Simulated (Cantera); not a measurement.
Source: NASA polynomial tables (part measured, part estimated), evaluated in Cantera. Values are per mole of reaction as written; species without (g) are pure solids or liquids, kept so even where they would boil at 1 bar. TiO: taken at fixed stoichiometry.

12 TiCl3(g) + Ti4O7 → 7 TiO + 9 TiCl4(g)

```
T (K)    ΔH° (kJ)   ΔS° (J/K)    ΔG° (kJ)     log10 K
-----  ----------  ----------  ----------  ----------
300    (withheld)  (withheld)  (withheld)  (withheld)
400        -786.0      -549.7      -566.1       73.93
425        -785.2      -547.7      -552.4       67.90
450    (withheld)  (withheld)  (withheld)  (withheld)
475    (withheld)  (withheld)  (withheld)  (withheld)
500        -783.1      -543.2      -511.5       53.44
```

**Question.** Complete the blanks.

**Answer.** 
- 300, ΔH° (kJ): -790.7
- 300, ΔS° (J/K): -563.2
- 300, ΔG° (kJ): -621.7
- 300, log10 K: 108.25
- 450, ΔH° (kJ): -784.5
- 450, ΔS° (J/K): -546.0
- 450, ΔG° (kJ): -538.8
- 450, log10 K: 62.54
- 475, ΔH° (kJ): -783.8
- 475, ΔS° (J/K): -544.5
- 475, ΔG° (kJ): -525.1
- 475, log10 K: 57.75
